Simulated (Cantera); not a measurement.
# Thermal oxidation and active oxidation of silicon: Si + O2 + H2 + N2O

Input: 1 mol Si, 0.0022 mol O2, 430 mol H2, 0.53 mol N2O.

Cantera equilibrium calculation (NASA polynomials, part measured and part estimated; ideal gas, pure solids and liquids). Candidate condensed phases: H2O, Si, SiO2, Si2N2O, Si3N4; 35 gas species. Mutual solubility and eutectic melting of coexisting phases are not modelled. The tables hold silica as quartz up to 1696 K and as liquid above; real silica turns to tridymite and cristobalite and melts near 1996 K. Rates play no part.

Stable condensed phases:

```
T in °C \ P in Pa
            0.10     1.5      22     320    4600   68000 1000000
   1327        A       A       B       B       C       D       D
   1277        A       A       B       B       C       D       D
   1227        A       B       B       B       D       E       E
   1177        A       B       B       C       D       E       E
   1127        B       B       B       C       D       E       E
   1077        B       B       C       D       E       E       E
   1027        B       B       C       D       E       E       E
    977        B       C       D       E       E       E       E
    927        B       D       E       E       E       E       E
```

A: gas only; B: Si; C: Si + Si2N2O; D: Si2N2O; E: SiO2 + Si2N2O.
